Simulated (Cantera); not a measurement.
**Ti(NMe2)4 + O2 (titanium nitride, carbide and oxide coatings)**

Feed: 1 mol Ti(NMe2)4, a varied amount of O2, equilibrated at 1798.15 K and 72.0 mbar.

Method: chemical equilibrium by Gibbs-energy minimisation in Cantera with the NASA 1993 tables (ideal gas, pure condensed phases). Candidate condensed phases: C, C6H6, C7H8, C8H18, H2O, Ti, TiC, TiN, TiO, TiO2, Ti2O3, Ti3O5, Ti4O7; 139 gas species. The feed counts by its element totals alone. Mutual solubility and eutectic melting of coexisting phases are not modelled. TiN, TiC: taken at fixed stoichiometry. Condensed phases not in the tables: solid solutions among these carbides, nitrides and lower oxides. Rates play no part.

From 0.12 mol O2 to 3.3 mol O2 the condensed part is C(graphite) + TiC(s). At 4.7 mol O2 the condensed part is TiN(s) + Ti2O3(s).

```csv
n(O2) (mol),log p H2,log p CO,log p N2,log p HCN,n C(graphite),n TiC(s),n TiN(s),n Ti2O3(s)
0.12,-1.22,-2.92,-2.00,-3.82,6.72,1.00,0,0
0.17,-1.22,-2.77,-2.00,-3.83,6.62,1.00,0,0
0.25,-1.23,-2.61,-2.01,-3.83,6.46,1.00,0,0
0.36,-1.23,-2.45,-2.01,-3.84,6.24,1.00,0,0
0.52,-1.24,-2.30,-2.02,-3.85,5.92,1.00,0,0
0.75,-1.26,-2.16,-2.04,-3.86,5.46,1.00,0,0
1.1,-1.27,-2.01,-2.05,-3.88,4.76,1.00,0,0
1.6,-1.30,-1.87,-2.08,-3.91,3.76,1.00,0,0
2.3,-1.33,-1.75,-2.11,-3.94,2.36,1.00,0,0
3.3,-1.38,-1.64,-2.16,-3.98,0.365,1.00,0,0
4.7,-1.41,-1.58,-2.19,-5.89,0,0,0.0717,0.464
```
log p: log10 of the partial pressure in bar; n: condensed amount in mol.
